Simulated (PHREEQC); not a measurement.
Part of a PHREEQC output (ion-association model, wateq4f.dat) (species under 1e-09 mol/kgw left out):

```
Initial solution 1.

-----------------------------Solution composition------------------------------

	Elements           Molality       Moles

	Ca                3.100e-05   3.100e-05
	Na                4.600e-02   4.600e-02
	S(6)              3.100e-05   3.100e-05
	Se(6)             2.300e-02   2.300e-02

----------------------------Description of solution----------------------------

                                       pH  =   6.810      Charge balance
                                       pe  =   4.000
                        Activity of water  =   0.999
                 Ionic strength (mol/kgw)  =   6.912e-02
                       Mass of water (kg)  =   1.000e+00
                 Total alkalinity (eq/kg)  =   5.400e-20
                       Temperature (°C)  =  45.00
                  Electrical balance (eq)  =   1.943e-16
 Percent error, 100*(Cat-|An|)/(Cat+|An|)  =   0.00
                               Iterations  =   4
                                  Total H  = 1.110124e+02
                                  Total O  = 5.559834e+01

----------------------------Distribution of species----------------------------

                                               Log       Log       Log    mole V
   Species          Molality    Activity  Molality  Activity     Gamma  cm³/mol

   OH-             3.238e-07   2.533e-07    -6.490    -6.596    -0.107     (0)
   H+              1.853e-07   1.549e-07    -6.732    -6.810    -0.078      0.00
   H2O             5.551e+01   9.988e-01     1.744    -0.001     0.000     18.19
Ca            3.100e-05
   Ca+2            3.097e-05   1.302e-05    -4.509    -4.885    -0.376     (0)
   CaSO4           3.476e-08   3.532e-08    -7.459    -7.452     0.007     (0)
Na            4.600e-02
   Na+             4.600e-02   3.671e-02    -1.337    -1.435    -0.098     (0)
   NaSO4-          2.939e-06   2.364e-06    -5.532    -5.626    -0.095     (0)
S(6)          3.100e-05
   SO4-2           2.803e-05   1.141e-05    -4.552    -4.943    -0.390     (0)
   NaSO4-          2.939e-06   2.364e-06    -5.532    -5.626    -0.095     (0)
   CaSO4           3.476e-08   3.532e-08    -7.459    -7.452     0.007     (0)
Se(6)         2.300e-02
   SeO4-2          2.300e-02   9.224e-03    -1.638    -2.035    -0.397     (0)
   HSeO4-          1.382e-07   1.099e-07    -6.860    -6.959    -0.099     (0)

------------------------------Saturation indices-------------------------------

  Phase               SI** log IAP   log K(318 K,   1 atm)

  Gypsum           -5.22     -9.83   -4.61  CaSO4:2H2O
  H2(g)           -21.62    -24.85   -3.23  H2
  H2O(g)           -1.03     -0.00    1.03  H2O
  Mirabilite       -7.58     -7.82   -0.24  Na2SO4:10H2O
  O2(g)           -33.62    -36.63   -3.01  O2
  Portlandite     -12.64      8.73   21.37  Ca(OH)2
  Thenardite       -7.61     -7.81   -0.21  Na2SO4

**For a gas, SI = log10(fugacity). Fugacity = pressure * phi / 1 atm.
  For ideal gases, phi = 1.
```

Problem. What share of the S does its main species hold, and what mean charge does dissolved S carry?

Solution. SO4-2 holds 90 % of the S; over all its species the charge per S is -1.90.

Precipitation was switched off in this run. At this temperature some constants are extrapolated from 25 °C, and those without enthalpy data are left unchanged. Rows of some solids may be left out of the saturation table. The pe isn't typed and stays at its default of 4, so the indices of metals, sulfur and redox gases mean little. Solids whose constants lack an enthalpy keep their 25 °C log K in the table.
